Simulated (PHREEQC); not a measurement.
PHREEQC input (Pitzer model, pitzer.dat):

```
SOLUTION 1
  temp 25
  units mol/kgw
  pH 7 charge
  S(6) 0.29
  K 0.58
END
```

Output (species under 1e-12 mol/kgw left out):

```
Initial solution 1.

-----------------------------Solution composition------------------------------

	Elements           Molality       Moles

	K                 5.800e-01   5.800e-01
	S(6)              2.900e-01   2.900e-01

----------------------------Description of solution----------------------------

                                       pH  =   7.363      Charge balance
                                       pe  =   4.000
    Specific Conductance (µS/cm,  25°C)  = 47376
                        Density (g/cm³)  =   1.03591
                               Volume (L)  =   1.01412
                        Activity of water  =   0.989
                 Ionic strength (mol/kgw)  =   8.700e-01
                       Mass of water (kg)  =   1.000e+00
                 Total alkalinity (eq/kg)  =   7.066e-17
                       Temperature (°C)  =  25.00
                  Electrical balance (eq)  =  -3.938e-13
 Percent error, 100*(Cat-|An|)/(Cat+|An|)  =  -0.00
                               Iterations  =  10
                         Gamma iterations  =   4
                      Osmotic coefficient  =   0.71424
                         Density of water  =   0.99704
                                  Total H  = 1.110124e+02
                                  Total O  = 5.666622e+01

----------------------------Distribution of species----------------------------

                                                    MacInnes  MacInnes
                                MacInnes       Log       Log       Log    mole V
   Species          Molality    Activity  Molality  Activity     Gamma  cm³/mol

   OH-             3.409e-07   2.311e-07    -6.467    -6.636    -0.169     -2.31
   H+              9.227e-08   4.330e-08    -7.035    -7.363    -0.329      0.00
   H2O             5.551e+01   9.889e-01     1.744    -0.005     0.000     18.07
K             5.800e-01
   K+              5.800e-01   3.003e-01    -0.237    -0.522    -0.286      9.77
S(6)          2.900e-01
   SO4-2           2.900e-01   3.339e-02    -0.538    -1.476    -0.939     18.92
   HSO4-           2.486e-07   1.377e-07    -6.604    -6.861    -0.256     41.05

------------------------------Saturation indices-------------------------------

  Phase               SI** log IAP   log K(298 K,   1 atm)

  Arcanite         -0.64     -2.52   -1.88  K2SO4
  H2O(g)           -1.51     -0.00    1.50  H2O
  Misenite        -47.89    -58.70  -10.81  K8H6(SO4)7

**For a gas, SI = log10(fugacity). Fugacity = pressure * phi / 1 atm.
  For ideal gases, phi = 1.
```

Precipitation was switched off in this run. Species that the database lacks are ignored. Rows of some solids may be left out of the saturation table. The pe isn't typed and stays at its default of 4, so the indices of metals, sulfur and redox gases mean little.
